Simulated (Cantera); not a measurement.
Charge: 1 mol toluene, 0.01 mol O2, 13 mol H2, 0.6 mol H2O, at 1100 K and 75.0 Pa.

Cantera equilibrium calculation (NASA polynomials, part measured and part estimated; ideal gas, pure solids and liquids). Candidate condensed phases: C, C6H6, C7H8, C8H18, H2O; 110 gas species. Kinetics and transport are ignored.

Base state: H2 0.966, CO 0.0340, CH4 2.51e-5 (mole fractions); condensed: C(graphite).

Problem. What changes in the equilibrium state with this change: H2O from 0.6 to 0.08 mol?

Solution. 
| species | before | after |
|---|---|---|
| H2 | 0.966 | 0.994 |
| CO | 0.0340 | 0.00582 |
| CH4 | 2.51e-5 | 2.66e-5 |
| C(graphite), mol | 6.38 | 6.90 |

Problem. What changes in the equilibrium state with this change: toluene replaced by acetone?

Solution. 
```
species            before    after
----------------  -------  -------
H2                  0.966    0.911
CO                 0.0340   0.0889
CH4               2.51e-5  2.23e-5
C(graphite), mol     6.38     1.38
```
The feed counts by its element totals alone.
